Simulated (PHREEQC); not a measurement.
PHREEQC input (ion-association model, phreeqc.dat):

```
SOLUTION 1
  temp 20
  units mmol/kgw
  pH 7 charge
  F 4.64
  Si 0.59
  S(6) 0.4
END
```

Output (species under 1e-08 mol/kgw left out):

```
Initial solution 1.

-----------------------------Solution composition------------------------------

	Elements           Molality       Moles

	F                 4.640e-03   4.640e-03
	S(6)              4.000e-04   4.000e-04
	Si                5.900e-04   5.900e-04

----------------------------Description of solution----------------------------

                                       pH  =   2.689      Charge balance
                                       pe  =   4.000
    Specific Conductance (µS/cm,  20°C)  = 722
                        Density (g/cm³)  =   0.99831
                               Volume (L)  =   1.00185
                        Activity of water  =   1.000
                 Ionic strength (mol/kgw)  =   2.908e-03
                       Mass of water (kg)  =   1.000e+00
                 Total alkalinity (eq/kg)  =  -5.440e-03
                       Temperature (°C)  =  20.00
                  Electrical balance (eq)  =   1.916e-13
 Percent error, 100*(Cat-|An|)/(Cat+|An|)  =   0.00
                               Iterations  =  16
                                  Total H  = 1.110171e+02
                                  Total O  = 5.550859e+01

----------------------------Distribution of species----------------------------

                                               Log       Log       Log    mole V
   Species          Molality    Activity  Molality  Activity     Gamma  cm³/mol

   H+              2.163e-03   2.049e-03    -2.665    -2.689    -0.024      0.00
   H2O             5.551e+01   9.999e-01     1.744    -0.000     0.000     18.05
F             4.640e-03
   HF              1.632e-03   1.633e-03    -2.787    -2.787     0.000     12.26
   F-              6.164e-04   5.810e-04    -3.210    -3.236    -0.026     -1.37
   SiF6-2          3.974e-04   3.155e-04    -3.401    -3.501    -0.100     42.31
   HF2-            3.701e-06   3.490e-06    -5.432    -5.457    -0.025     21.83
S(6)          4.000e-04
   SO4-2           3.476e-04   2.759e-04    -3.459    -3.559    -0.100     13.88
   HSO4-           5.236e-05   4.938e-05    -4.281    -4.306    -0.025     39.93
Si            5.900e-04
   SiF6-2          3.974e-04   3.155e-04    -3.401    -3.501    -0.100     42.31
   H4SiO4          1.926e-04   1.927e-04    -3.715    -3.715     0.000     52.53

------------------------------Saturation indices-------------------------------

  Phase               SI** log IAP   log K(293 K,   1 atm)

  Chalcedony       -0.10     -3.72   -3.61  SiO2
  H2(g)           -13.42    -16.51   -3.09  H2
  H2O(g)           -1.63     -0.00    1.63  H2O
  O2(g)           -58.16    -61.01   -2.85  O2
  Quartz            0.34     -3.72   -4.06  SiO2
  SiO2(a)          -0.96     -3.72   -2.75  SiO2

**For a gas, SI = log10(fugacity). Fugacity = pressure * phi / 1 atm.
  For ideal gases, phi = 1.
```

This is a speciation only: nothing precipitates in the calculation. Saturation is exceeded, for instance for Quartz (slow to form); the values hold only as long as no solid forms. SiF6-2 is the database's only silicon fluoride. Rows of some solids may be left out of the saturation table. The pe isn't typed and stays at its default of 4, so the indices of metals, sulfur and redox gases mean little. The printed conductance leaves out ions that have no diffusion coefficient in the database.
